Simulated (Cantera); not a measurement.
A perfectly stirred reactor is fed with C2H4 : O2 : N2 = 1 : 2.5 : 9.4 (molar parts), equivalence ratio 1.2, at 413 Torr; it is adiabatic with a 523 K inlet, and is followed from long to short residence time, starting on the burning branch (τ in s: 0.026, 0.013, 0.0064, 0.0032, 0.0016, 0.00079, 0.00039, 0.00019, 9.6e-05, 4.8e-05, 2.4e-05, 1.2e-05, 5.9e-06).

Cantera simulation using GRI-Mech 3.0 (53 species, 325 reactions); the numbers are that mechanism's predictions, not measurements. GRI-Mech 3.0 was tuned for natural gas; its chemistry of ethylene as a main component is partial and can be far from experiment.

Q: What does this change do: pressure from 413 Torr to 760 Torr?

A: 
```tsv
quantity	before	after
blow-out, bracketed by the residence times tried	burning at 48.0 µs, out at 24.0 µs	burning at 24.0 µs, out at 12.0 µs
x(C2H4) at τ = 26.0 ms	2.98e-6	2.10e-6
x(O2) at τ = 26.0 ms	0.00436	0.00280
x(CH3) at τ = 26.0 ms	1.11e-6	9.80e-7
x(C2H2) at τ = 26.0 ms	6.90e-6	6.45e-6
x(CH2O) at τ = 26.0 ms	5.29e-7	4.41e-7
x(C2H4) at τ = 0.390 ms	0.000110	6.61e-5
x(O2) at τ = 0.390 ms	0.0140	0.0114
x(CH3) at τ = 0.390 ms	2.59e-5	1.68e-5
x(C2H2) at τ = 0.390 ms	0.000113	7.91e-5
x(CH2O) at τ = 0.390 ms	1.12e-5	7.54e-6
```
